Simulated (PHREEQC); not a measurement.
Part of a PHREEQC output (ion-association model, phreeqc.dat) (species under 1e-09 mol/kgw left out):

```
Initial solution 1.

-----------------------------Solution composition------------------------------

	Elements           Molality       Moles

	C(4)              2.900e-04   2.900e-04
	Cl                8.200e-02   8.200e-02
	Mg                4.100e-02   4.100e-02
	Si                1.200e-04   1.200e-04

----------------------------Description of solution----------------------------

                                       pH  =   4.917      Charge balance
                                       pe  =   4.000
    Specific Conductance (µS/cm,  20°C)  = 7181
                        Density (g/cm³)  =   1.00147
                               Volume (L)  =   1.00245
                        Activity of water  =   0.998
                 Ionic strength (mol/kgw)  =   1.230e-01
                       Mass of water (kg)  =   1.000e+00
                 Total alkalinity (eq/kg)  =   4.235e-17
                       Total CO2 (mol/kg)  =   2.900e-04
                       Temperature (°C)  =  20.00
                  Electrical balance (eq)  =  -3.444e-17
 Percent error, 100*(Cat-|An|)/(Cat+|An|)  =  -0.00
                               Iterations  =   7
                                  Total H  = 1.110129e+02
                                  Total O  = 5.550729e+01

----------------------------Distribution of species----------------------------

                                               Log       Log       Log    mole V
   Species          Molality    Activity  Molality  Activity     Gamma  cm³/mol

   H+              1.481e-05   1.211e-05    -4.830    -4.917    -0.087      0.00
   H2O             5.551e+01   9.979e-01     1.744    -0.001     0.000     18.05
C(4)          2.900e-04
   CO2             2.752e-04   2.831e-04    -3.560    -3.548     0.012     34.19
   HCO3-           1.246e-05   9.681e-06    -4.905    -5.014    -0.109     24.86
   MgHCO3+         2.343e-06   1.771e-06    -5.630    -5.752    -0.122      5.51
   (CO2)2          1.207e-09   1.241e-09    -8.918    -8.906     0.012     68.37
Cl            8.200e-02
   Cl-             8.200e-02   6.176e-02    -1.086    -1.209    -0.123     18.19
Mg            4.100e-02
   Mg+2            4.100e-02   1.595e-02    -1.387    -1.797    -0.410    -20.92
   MgHCO3+         2.343e-06   1.771e-06    -5.630    -5.752    -0.122      5.51
   MgOH+           3.807e-09   3.013e-09    -8.419    -8.521    -0.102     (0)
Si            1.200e-04
   H4SiO4          1.200e-04   1.234e-04    -3.921    -3.909     0.012     52.53
   H3SiO4-         1.661e-09   1.256e-09    -8.780    -8.901    -0.122     28.12

------------------------------Saturation indices-------------------------------

  Phase               SI** log IAP   log K(293 K,   1 atm)

  Chalcedony       -0.30     -3.91   -3.61  SiO2
  Chrysotile      -16.54     16.29   32.83  Mg3Si2O5(OH)4
  CO2(g)           -2.14     -3.55   -1.41  CO2
  H2(g)           -17.87    -20.96   -3.09  H2
  H2O(g)           -1.63     -0.00    1.63  H2O
  O2(g)           -49.25    -52.10   -2.85  O2
  Quartz            0.15     -3.91   -4.06  SiO2
  Sepiolite       -11.55      4.35   15.89  Mg2Si3O7.5OH:3H2O
  Sepiolite(d)    -14.31      4.35   18.66  Mg2Si3O7.5OH:3H2O
  SiO2(a)          -1.15     -3.91   -2.75  SiO2
  Talc            -13.50      8.48   21.98  Mg3Si4O10(OH)2

**For a gas, SI = log10(fugacity). Fugacity = pressure * phi / 1 atm.
  For ideal gases, phi = 1.
```

### Question
What share of the C does its main species hold, and what mean charge does dissolved C carry?

### Answer
CO2 holds 95 % of the C; over all its species the charge per C is -0.03.

Precipitation was switched off in this run. Saturation is exceeded, for instance for Quartz (slow to form); the values hold only as long as no solid forms. Complexes and solids missing from the database can't appear. Rows of some solids may be left out of the saturation table. The pe isn't typed and stays at its default of 4, so the indices of metals, sulfur and redox gases mean little.
